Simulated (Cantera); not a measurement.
A Cantera script and what it prints.

```python
import numpy as np
import cantera as ct

gas_names = """
    C CF CF2 CF3 CF4 CH CHF3 CH2 CH2F2 CH3 CH3F CH4 C2 C2F2 C2F4 C2H C2HF C2H2,acetylene C2H2,vinylidene
    C2H3,vinyl C2H4 C2H5 C2H6 C3 C3H3,propargyl C3H4,allene C3H4,propyne C3H4,cyclo- C3H5,allyl
    C3H6,propylene C3H6,cyclo- C3H7,n-propyl C3H7,i-propyl C3H8 C4 C4H2 C4H4,1,3-cyclo- C4H6,butadiene
    C4H6,2-butyne C4H6,cyclo- C4H8,1-butene C4H8,cis2-buten C4H8,tr2-butene C4H8,isobutene C4H8,cyclo-
    C4H9,n-butyl C4H9,i-butyl C4H9,s-butyl C4H9,t-butyl C4H10,isobutane C4H10,n-butane C5 C5H6,1,3cyclo-
    C5H8,cyclo- C5H10,1-pentene C5H10,cyclo- C5H11,pentyl C5H11,t-pentyl C5H12,n-pentane C5H12,i-pentane
    CH3C(CH3)2CH3 C6H2 C6H5,phenyl C6H6 C6H10,cyclo- C6H12,1-hexene C6H12,cyclo- C6H13,n-hexyl
    C7H7,benzyl C7H8 C7H14,1-heptene C7H15,n-heptyl C7H16,n-heptane C8H8,styrene C8H10,ethylbenz
    C8H16,1-octene C8H17,n-octyl C8H18,isooctane C8H18,n-octane C9H19,n-nonyl C10H8,naphthale
    C10H21,n-decyl C12H9,o-bipheny C12H10,bipheny F F2 H HF H2 H2F2 H3F3 H4F4 H5F5 H6F6 H7F7
""".split()
cond_names = """
    C(gr) C6H6(L) C7H8(L) C8H18(L),n-octa
""".split()


def load(file, names, dense=False):
    # The tables refer to 1 bar. Condensed volumes are neglected.
    table = {s.name: s for s in ct.Species.list_from_file(file)}
    out = []
    for n in names:
        d = dict(table[n].input_data)
        d["thermo"] = dict(d["thermo"], **{"reference-pressure": 1e5})
        if dense:
            d["equation-of-state"] = {"model": "constant-volume", "density": "1e6 g/cm^3"}
        out.append(ct.Species.from_dict(d))
    return out


gas = ct.Solution(thermo="ideal-gas", species=load("nasa_gas.yaml", gas_names))
cond = {s.name: ct.Solution(thermo="fixed-stoichiometry", species=[s], name=s.name)
        for s in load("nasa_condensed.yaml", cond_names, dense=True)}
atoms = {
    'C2F6': {'C': 2, 'F': 6},
    'H2': {'H': 2},
}
top_T = {'C(gr)': 4500}  # K; cautious upper limits of use, not melting points


def equilibrate(T, P, feed):
    n = {}
    for name, mol in feed.items():
        for a, k in atoms[name].items():
            n[a] = n.get(a, 0.0) + k * mol
    gas.TPX = T, P, n
    mass = sum(n.values()) * gas.mean_molecular_weight
    gas.equilibrate("TP")
    valid = [c for c in cond.values() if c.min_temp <= T <= top_T.get(c.name, c.max_temp)]
    mix = ct.Mixture([(gas, mass / gas.mean_molecular_weight)] + [(c, 0.0) for c in valid])
    mix.T, mix.P = T, P
    mix.equilibrate("TP", solver="vcs", rtol=1e-11, max_steps=5000)
    return mix


results = []
feed = {'C2F6': 1, 'H2': 0.99}  # mol
P = 1000  # Pa
for T in [798, 998, 1198, 1398, 1598, 1798, 1998, 2198, 2398, 2598, 2798, 2998, 3198]:
    mix = equilibrate(T, P, feed)
    results.append((T, P, feed, dict(zip(mix.species_names, mix.species_moles))))

top = {s: max(r[3][s] / sum(r[3][g] for g in gas_names) for r in results) for s in gas_names}
cols = sorted((s for s in top if top[s] > 1e-06), key=lambda s: -top[s])[:9]
seen = [c for c in cond_names if any(r[3].get(c, 0) > 1e-12 for r in results)]
print("log10 of partial pressures in bar; condensed amounts in mol")
print(f"{'T/K':>10s}" + "".join(f"{s[:9]:>10s}" for s in cols + seen))
for T, P, feed, n in results:
    ng = sum(n[g] for g in gas_names)
    print(f"{T:10.4g}" + "".join(f"{np.log10(max(n[s] / ng * P / 1e5, 1e-99)):10.3f}" for s in cols)
          + "".join(f"{n.get(c, 0):10.4g}" for c in seen))
```

It prints:

```
log10 of partial pressures in bar; condensed amounts in mol
       T/K        HF         F       CF4       CF2        CF        C3         H         C        C2     C(gr)
       798    -2.178   -16.001    -2.473   -14.250   -25.040   -43.351   -18.015   -38.798   -44.355     0.995
       998    -2.178   -11.861    -2.473   -10.533   -18.632   -32.348   -14.574   -29.360   -33.408     0.995
      1198    -2.178    -9.100    -2.473    -8.068   -14.372   -25.042   -12.265   -23.075   -26.127     0.995
      1398    -2.178    -7.127    -2.473    -6.316   -11.339   -19.847   -10.605   -18.590   -20.940    0.9949
      1598    -2.179    -5.647    -2.474    -5.010    -9.072   -15.969    -9.352   -15.230   -17.060    0.9936
      1798    -2.182    -4.498    -2.484    -4.006    -7.316   -12.968    -8.372   -12.620   -14.052    0.9819
      1998    -2.200    -3.593    -2.550    -3.235    -5.930   -10.579    -7.586   -10.535   -11.652    0.9206
      2198    -2.269    -2.912    -2.843    -2.728    -4.861    -8.635    -6.934    -8.832    -9.694    0.7535
      2398    -2.369    -2.507    -3.739    -2.635    -4.135    -7.023    -6.268    -7.414    -8.067    0.7883
      2598    -2.427    -2.326    -5.143    -2.883    -3.686    -5.667    -5.513    -6.216    -6.695     1.186
      2798    -2.463    -2.256    -6.688    -3.268    -3.389    -4.511    -4.766    -5.191    -5.522     1.395
      2998    -2.506    -2.254    -8.264    -3.722    -3.193    -3.515    -4.071    -4.303    -4.508      0.83
      3198    -2.587    -2.258    -9.852    -4.321    -3.216    -3.214    -3.499    -3.717    -4.001         0
```

Method: chemical equilibrium by Gibbs-energy minimisation in Cantera with the NASA 1993 tables (ideal gas, pure condensed phases). The feed counts by its element totals alone. Condensed phases not in the tables: fluorocarbon polymer. Gases not in the tables: C2F6 and larger saturated fluorocarbons.
